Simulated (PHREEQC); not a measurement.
**Buffer (model solution)**

Make-up at 25 °C: 0.0024 mol NaHCO3, 0.22 mol Na2CO3, 0.0089 mol KCl and 0.003 mol HF per kg of water. Closed to the air; pH follows from the charge balance.

Model: ion-association model, wateq4f.dat, run in PHREEQC.

Give the saturation index SI = log(IAP/K) of Natron (Na2CO3:10H2O), Halite (NaCl), Nahcolite (NaHCO3), before anything precipitates. Which could form?

Natron -1.70; Halite -4.46; Nahcolite -2.45. All of them are undersaturated. (pH 11.01.)

A positive SI says that a solid can form, not how fast.
